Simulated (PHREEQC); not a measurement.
Part of a PHREEQC output (ion-association model, wateq4f.dat) (species under 1e-09 mol/kgw left out):

```
Initial solution 1.

-----------------------------Solution composition------------------------------

	Elements           Molality       Moles

	N(5)              2.400e-01   2.400e-01
	Pb                1.200e-01   1.200e-01

----------------------------Description of solution----------------------------

                                       pH  =   4.293      Charge balance
                                       pe  =   4.000
                        Activity of water  =   0.995
                 Ionic strength (mol/kgw)  =   2.571e-01
                       Mass of water (kg)  =   1.000e+00
                 Total alkalinity (eq/kg)  =  -2.350e-17
                       Temperature (°C)  =  25.00
                  Electrical balance (eq)  =   2.516e-16
 Percent error, 100*(Cat-|An|)/(Cat+|An|)  =   0.00
                               Iterations  =  10
                                  Total H  = 1.110126e+02
                                  Total O  = 5.622628e+01

----------------------------Distribution of species----------------------------

                                               Log       Log       Log    mole V
   Species          Molality    Activity  Molality  Activity     Gamma  cm³/mol

   H+              6.461e-05   5.091e-05    -4.190    -4.293    -0.103      0.00
   H2O             5.551e+01   9.948e-01     1.744    -0.002     0.000     18.07
N(5)          2.400e-01
   NO3-            1.885e-01   1.268e-01    -0.725    -0.897    -0.172     (0)
   PbNO3+          5.145e-02   3.794e-02    -1.289    -1.421    -0.132     (0)
Pb            1.200e-01
   Pb+2            6.843e-02   2.024e-02    -1.165    -1.694    -0.529     (0)
   PbNO3+          5.145e-02   3.794e-02    -1.289    -1.421    -0.132     (0)
   Pb2OH+3         5.415e-05   3.494e-06    -4.266    -5.457    -1.190     (0)
   PbOH+           1.046e-05   7.710e-06    -4.981    -5.113    -0.132     (0)

------------------------------Saturation indices-------------------------------

  Phase               SI** log IAP   log K(298 K,   1 atm)

  H2(g)           -16.59    -19.74   -3.15  H2
  H2O(g)           -1.51     -0.00    1.51  H2O
  Litharge         -5.83      6.89   12.72  PbO
  Massicot         -6.02      6.89   12.91  PbO
  Minium          -36.44     37.25   73.69  Pb3O4
  O2(g)           -50.02    -52.91   -2.89  O2
  Pb(OH)2          -1.26      6.89    8.15  Pb(OH)2
  Pb2O(OH)2       -12.42     13.78   26.20  PbO:Pb(OH)2
  Pb2O3           -30.68     30.36   61.04  Pb2O3
  PbMetal         -13.96     -9.69    4.27  Pb
  PbO:0.3H2O       -6.09      6.89   12.98  PbO:0.33H2O
  Plattnerite     -25.83     23.47   49.30  PbO2

**For a gas, SI = log10(fugacity). Fugacity = pressure * phi / 1 atm.
  For ideal gases, phi = 1.
```

Problem. What share of the Pb does its main species hold, and what mean charge does dissolved Pb carry?

Solution. Pb+2 holds 57 % of the Pb; over all its species the charge per Pb is 1.57.

No solid was allowed to form. Rows of some solids may be left out of the saturation table. The pe isn't typed and stays at its default of 4, so the indices of metals, sulfur and redox gases mean little.
